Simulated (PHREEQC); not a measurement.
PHREEQC input (ion-association model, phreeqc.dat):

```
SOLUTION 1
  temp 59
  units mol/kgw
  pH 7 charge
  Si 0.062
  F 0.372
  N(-3) 0.124
END
```

Output (species under 1e-08 mol/kgw left out):

```
Initial solution 1.

-----------------------------Solution composition------------------------------

	Elements           Molality       Moles

	F                 3.720e-01   3.720e-01
	N(-3)             1.240e-01   1.240e-01
	Si                6.200e-02   6.200e-02

----------------------------Description of solution----------------------------

                                       pH  =   3.153      Charge balance
                                       pe  =   4.000
    Specific Conductance (µS/cm,  59°C)  = 14354
                        Density (g/cm³)  =   0.98964
                               Volume (L)  =   1.02174
                        Activity of water  =   0.997
                 Ionic strength (mol/kgw)  =   1.853e-01
                       Mass of water (kg)  =   1.000e+00
                 Total alkalinity (eq/kg)  =  -2.480e-01
                       Temperature (°C)  =  59.00
                  Electrical balance (eq)  =   1.924e-13
 Percent error, 100*(Cat-|An|)/(Cat+|An|)  =   0.00
                               Iterations  =  10
                                  Total H  = 1.115212e+02
                                  Total O  = 5.551258e+01

----------------------------Distribution of species----------------------------

                                               Log       Log       Log    mole V
   Species          Molality    Activity  Molality  Activity     Gamma  cm³/mol

   H+              8.896e-04   7.031e-04    -3.051    -3.153    -0.102      0.00
   H2O             5.551e+01   9.967e-01     1.744    -0.001     0.000     18.31
F             3.720e-01
   SiF6-2          6.041e-02   1.720e-02    -1.219    -1.764    -0.545     45.00
   HF              5.380e-03   5.614e-03    -2.269    -2.251     0.019     13.54
   F-              3.977e-03   2.777e-03    -2.400    -2.556    -0.156     -1.24
   HF2-            9.317e-05   6.849e-05    -4.031    -4.164    -0.134     23.13
N(-3)         1.240e-01
   NH4+            1.240e-01   8.336e-02    -0.907    -1.079    -0.172     18.60
   NH3             5.535e-07   5.776e-07    -6.257    -6.238     0.019     24.82
Si            6.200e-02
   SiF6-2          6.041e-02   1.720e-02    -1.219    -1.764    -0.545     45.00
   H4SiO4          1.590e-03   1.660e-03    -2.798    -2.780     0.019     50.11

------------------------------Saturation indices-------------------------------

  Phase               SI** log IAP   log K(332 K,   1 atm)

  Chalcedony        0.42     -2.78   -3.20  SiO2
  H2(g)           -14.45    -17.59   -3.14  H2
  H2O(g)           -0.73     -0.00    0.73  H2O
  NH3(g)           -7.41     -6.24    1.17  NH3
  O2(g)           -44.30    -47.36   -3.06  O2
  Quartz            0.75     -2.78   -3.53  SiO2
  SiO2(a)          -0.32     -2.78   -2.46  SiO2

**For a gas, SI = log10(fugacity). Fugacity = pressure * phi / 1 atm.
  For ideal gases, phi = 1.
```

Precipitation was switched off in this run. The solution is supersaturated, for example in Quartz (slow to form), Chalcedony (slow to form), so a real one may precipitate; this is no full list. Constants without temperature data keep their 25 °C values here. SiF6-2 is the database's only silicon fluoride. Rows of some solids may be left out of the saturation table. The pe isn't typed and stays at its default of 4, so the indices of metals, sulfur and redox gases mean little. The printed conductance leaves out ions that have no diffusion coefficient in the database. Solids whose constants lack an enthalpy keep their 25 °C log K in the table.
